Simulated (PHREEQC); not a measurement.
PHREEQC input (ion-association model, phreeqc.dat):

```
SOLUTION 1
  temp 20
  units mol/kgw
  pH 7 charge
  C(4) 0.11
  K 0.42012
  S(6) 0.1
  P 0.00012
END
```

Output:

```
Initial solution 1.

-----------------------------Solution composition------------------------------

	Elements           Molality       Moles

	C(4)              1.100e-01   1.100e-01
	K                 4.201e-01   4.201e-01
	P                 1.200e-04   1.200e-04
	S(6)              1.000e-01   1.000e-01

----------------------------Description of solution----------------------------

                                       pH  =  11.427      Charge balance
                                       pe  =   4.000
    Specific Conductance (µS/cm,  20°C)  = 30278
                        Density (g/cm³)  =   1.02505
                               Volume (L)  =   1.00746
                        Activity of water  =   0.990
                 Ionic strength (mol/kgw)  =   5.644e-01
                       Mass of water (kg)  =   1.000e+00
                 Total alkalinity (eq/kg)  =   2.200e-01
                       Total CO2 (mol/kg)  =   1.100e-01
                       Temperature (°C)  =  20.00
                  Electrical balance (eq)  =  -2.498e-15
 Percent error, 100*(Cat-|An|)/(Cat+|An|)  =  -0.00
                               Iterations  =  10
                                  Total H  = 1.110185e+02
                                  Total O  = 5.623959e+01

----------------------------Distribution of species----------------------------

                                               Log       Log       Log    mole V
   Species          Molality    Activity  Molality  Activity     Gamma  cm³/mol

   OH-             2.897e-03   1.811e-03    -2.538    -2.742    -0.204     -3.07
   H+              4.911e-12   3.742e-12   -11.309   -11.427    -0.118      0.00
   H2O             5.551e+01   9.898e-01     1.744    -0.004     0.000     18.05
C(4)          1.100e-01
   CO3-2           1.069e-01   2.380e-02    -0.971    -1.623    -0.652     -2.72
   HCO3-           3.079e-03   2.115e-03    -2.512    -2.675    -0.163     26.30
   CO2             1.691e-08   1.926e-08    -7.772    -7.715     0.056     34.19
   (CO2)2          5.044e-18   5.744e-18   -17.297   -17.241     0.056     68.37
H(0)          1.831e-34
   H2              9.155e-35   1.043e-34   -34.038   -33.982     0.056     28.61
K             4.201e-01
   K+              3.887e-01   2.477e-01    -0.410    -0.606    -0.196      9.43
   KSO4-           3.144e-02   2.160e-02    -1.502    -1.666    -0.163     34.61
   KHPO4-          7.498e-06   5.150e-06    -5.125    -5.288    -0.163     39.73
O(0)          1.508e-26
   O2              7.539e-27   8.585e-27   -26.123   -26.066     0.056     29.98
P             1.200e-04
   PO4-3           6.132e-05   1.161e-06    -4.212    -5.935    -1.723    -17.49
   HPO4-2          5.118e-05   1.066e-05    -4.291    -4.972    -0.681      9.45
   KHPO4-          7.498e-06   5.150e-06    -5.125    -5.288    -0.163     39.73
   H2PO4-          9.625e-10   6.611e-10    -9.017    -9.180    -0.163     34.56
   H3PO4           3.010e-19   3.428e-19   -18.521   -18.465     0.056     47.12
S(6)          1.000e-01
   SO4-2           6.856e-02   1.356e-02    -1.164    -1.868    -0.704     16.39
   KSO4-           3.144e-02   2.160e-02    -1.502    -1.666    -0.163     34.61
   HSO4-           5.998e-12   4.433e-12   -11.222   -11.353    -0.131     40.52

------------------------------Saturation indices-------------------------------

  Phase               SI** log IAP   log K(293 K,   1 atm)

  CO2(g)           -6.31     -7.72   -1.41  CO2
  H2(g)           -30.89    -33.98   -3.09  H2
  H2O(g)           -1.64     -0.00    1.63  H2O
  O2(g)           -23.21    -26.07   -2.85  O2

**For a gas, SI = log10(fugacity). Fugacity = pressure * phi / 1 atm.
  For ideal gases, phi = 1.
```

Precipitation was switched off in this run. Rows of some solids may be left out of the saturation table. The pe isn't typed and stays at its default of 4, so the indices of metals, sulfur and redox gases mean little.
